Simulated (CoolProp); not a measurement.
A simple Rankine cycle with R1234yf: condensing at 305.15 K, boiler at 2.51 MPa, turbine inlet 358 K, turbine efficiency 0.6, pump efficiency 0.6, no recuperator. Each further row changes one setting.

Computed with CoolProp (reference Helmholtz-energy equation of state, Lemmon 2022).

```json
[
 {"case": "as stated", "thermal efficiency (%)": "5.5", "net work (kJ/kg)": "9.02", "heat in (kJ/kg)": "163", "turbine exit temperature (K)": "318.6", "volume ratio over the turbine": "3.79"},
 {"case": "turbine inlet 378 K", "thermal efficiency (%)": "5.8", "net work (kJ/kg)": "11.2", "heat in (kJ/kg)": "193", "turbine exit temperature (K)": "344.9", "volume ratio over the turbine": "3.44"},
 {"case": "condensing temperature 297.15 K", "thermal efficiency (%)": "?", "net work (kJ/kg)": "?", "heat in (kJ/kg)": "174", "turbine exit temperature (K)": "313.3", "volume ratio over the turbine": "4.80"},
 {"case": "boiler pressure 1.76 MPa", "thermal efficiency (%)": "4.3", "net work (kJ/kg)": "7.79", "heat in (kJ/kg)": "?", "turbine exit temperature (K)": "336.7", "volume ratio over the turbine": "2.30"},
 {"case": "turbine efficiency 0.5", "thermal efficiency (%)": "4.3", "net work (kJ/kg)": "?", "heat in (kJ/kg)": "163", "turbine exit temperature (K)": "?", "volume ratio over the turbine": "3.83"}
]
```

### Question
Some entries are withheld; supply them.

### Answer

- condensing temperature 297.15 K, thermal efficiency (%): 6.5
- condensing temperature 297.15 K, net work (kJ/kg): 11.3
- boiler pressure 1.76 MPa, heat in (kJ/kg): 181
- turbine efficiency 0.5, net work (kJ/kg): 7.08
- turbine efficiency 0.5, turbine exit temperature (K): 320.4
